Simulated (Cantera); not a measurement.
A closed system holds: 1 mol SiH2Cl2, 15 mol NO, 94 mol H2.

Method: chemical equilibrium by Gibbs-energy minimisation in Cantera with the NASA 1993 tables (ideal gas, pure condensed phases). Candidate condensed phases: H2O, NH4Cl, Si, SiO2, Si2N2O, Si3N4; 47 gas species. The tables' values for SiCl3 are old estimates. The tables hold silica as quartz up to 1696 K and as liquid above; real silica turns to tridymite and cristobalite and melts near 1996 K. Equilibrium is a limit: real reactors are often held back by kinetics, nucleation or transport.

**Question.** What condenses at these points (T in K, P in Pa): (1748, 100000); (1698, 1200); (1748, 33000); (1848, 3700); (1998, 3700)?

**Answer.** 
| T (K) | P in Pa | condensed phases | Si condensed (%) |
|---|---|---|---|
| 1748 | 100000 | SiO2 | 100.0 |
| 1698 | 1200 | SiO2 | 98.6 |
| 1748 | 33000 | SiO2 | 99.8 |
| 1848 | 3700 | SiO2 | 90.6 |
| 1998 | 3700 | gas only | 0.0 |
